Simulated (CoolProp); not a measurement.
The fluid at 233.47 K and 0.202 MPa (gas) is heated at constant pressure to 304.8 K. The same conditions are run with several fluids, on thermodynamics alone (safety and materials aside).

Values from CoolProp's reference Helmholtz-energy equation of state of each fluid (methane: Setzmann 1991; nitrous oxide: Lemmon 2006; CHF3 (R23): Penoncello 2003; ethane: Bücker 2006).

Question: Rank methane, nitrous oxide, CHF3 (R23), ethane by heat (kJ/kg), highest first.

Answer: methane (156), ethane (119), nitrous oxide (61.7), CHF3 (R23) (51.0)

```
fluid          final density (kg/m³)
-------------  ---------------------
methane                         1.28
nitrous oxide                   3.54
CHF3 (R23)                      5.66
ethane                          2.43
```
